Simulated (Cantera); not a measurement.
# Reactions in the system Fe-O-S

Standard-state values (1 bar) from the NASA 1993 polynomials, evaluated with Cantera. Values are per mole of reaction as written; species without (g) are pure solids or liquids, kept so even where they would boil at 1 bar.

4 FeS2 + 8 O3(g) ⇌ S2(g) + 2 Fe2(SO4)3

```
T (K)  ΔH° (kJ)  ΔS° (J/K)  ΔG° (kJ)  log10 K
-----  --------  ---------  --------  -------
300     -5485.9    -1280.4   -5101.8   888.28
548     -5479.1    -1265.5   -4785.6   456.15
598     -5476.2    -1260.4   -4722.4   412.49
648     -5472.9    -1255.2   -4659.5   375.59
698     -5469.4    -1250.0   -4596.9   344.00
748     -5465.6    -1244.8   -4534.5   316.65
798     -5461.8    -1239.8   -4472.4   292.75
848     -5457.8    -1235.0   -4410.6   271.67
898     -5453.8    -1230.4   -4348.9   252.96
948     -5449.9    -1226.1   -4287.5   236.24
```
